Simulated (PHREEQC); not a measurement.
A made-up water analysis in mmol/kgw, 25 °C, pH 3.79, pe 8.6:

```csv
constituent,mmol/kgw
Na,14.1
K,0.0308
Ca,2.35
Mg,0.746
Cl,3.94
S(6),8.61
Mn(2),0.0922
```

Valence states are taken as typed.

The numbers come from PHREEQC with the ion-association model, wateq4f.dat.

**Question.** Give the saturation index SI = log(IAP/K) of Mirabilite (Na2SO4:10H2O), Gypsum (CaSO4:2H2O), Epsomite (MgSO4:7H2O), Halite (NaCl), before anything precipitates. Which could form?

**Answer.** Mirabilite -5.15; Gypsum -0.87; Epsomite -3.83; Halite -5.99. All of them are undersaturated. (pH 3.79.)
